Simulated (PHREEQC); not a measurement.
PHREEQC input (ion-association model, wateq4f.dat):

```
SOLUTION 1
  temp 20
  units mol/kgw
  pH 7 charge
  F 0.0016
  B 0.0196
  Na 0.0098
END
```

Output (species under 1e-12 mol/kgw left out):

```
Initial solution 1.

-----------------------------Solution composition------------------------------

	Elements           Molality       Moles

	B                 1.960e-02   1.960e-02
	F                 1.600e-03   1.600e-03
	Na                9.800e-03   9.800e-03

----------------------------Description of solution----------------------------

                                       pH  =   9.089      Charge balance
                                       pe  =   4.000
                        Activity of water  =   0.999
                 Ionic strength (mol/kgw)  =   9.793e-03
                       Mass of water (kg)  =   1.000e+00
                 Total alkalinity (eq/kg)  =   8.200e-03
                       Temperature (°C)  =  20.00
                  Electrical balance (eq)  =  -2.669e-16
 Percent error, 100*(Cat-|An|)/(Cat+|An|)  =  -0.00
                               Iterations  =   7
                                  Total H  = 1.110631e+02
                                  Total O  = 5.556503e+01

----------------------------Distribution of species----------------------------

                                               Log       Log       Log    mole V
   Species          Molality    Activity  Molality  Activity     Gamma  cm³/mol

   OH-             9.245e-06   8.336e-06    -5.034    -5.079    -0.045     (0)
   H+              8.900e-10   8.140e-10    -9.051    -9.089    -0.039      0.00
   H2O             5.551e+01   9.995e-01     1.744    -0.000     0.000     18.05
B             1.960e-02
   H3BO3           1.140e-02   1.143e-02    -1.943    -1.942     0.001     (0)
   H2BO3-          8.191e-03   7.363e-03    -2.087    -2.133    -0.046     (0)
   BF(OH)3-        6.862e-06   6.168e-06    -5.164    -5.210    -0.046     (0)
   BF2(OH)2-       8.621e-10   7.749e-10    -9.064    -9.111    -0.046     (0)
F             1.600e-03
   F-              1.586e-03   1.430e-03    -2.800    -2.845    -0.045     (0)
   NaF             7.272e-06   7.289e-06    -5.138    -5.137     0.001     (0)
   BF(OH)3-        6.862e-06   6.168e-06    -5.164    -5.210    -0.046     (0)
   HF              1.593e-09   1.597e-09    -8.798    -8.797     0.001     (0)
   BF2(OH)2-       8.621e-10   7.749e-10    -9.064    -9.111    -0.046     (0)
   HF2-            9.318e-12   8.402e-12   -11.031   -11.076    -0.045     (0)
Na            9.800e-03
   Na+             9.793e-03   8.858e-03    -2.009    -2.053    -0.044     (0)
   NaF             7.272e-06   7.289e-06    -5.138    -5.137     0.001     (0)

------------------------------Saturation indices-------------------------------

  Phase               SI** log IAP   log K(293 K,   1 atm)

  H2(g)           -26.18    -29.31   -3.13  H2
  H2O(g)           -1.64     -0.00    1.64  H2O
  O2(g)           -32.55    -35.41   -2.85  O2

**For a gas, SI = log10(fugacity). Fugacity = pressure * phi / 1 atm.
  For ideal gases, phi = 1.
```

Precipitation was switched off in this run. Complexes and solids missing from the database can't appear. Real BF4- forms and hydrolyses slowly; the run takes it at equilibrium. Rows of some solids may be left out of the saturation table. The pe isn't typed and stays at its default of 4, so the indices of metals, sulfur and redox gases mean little.
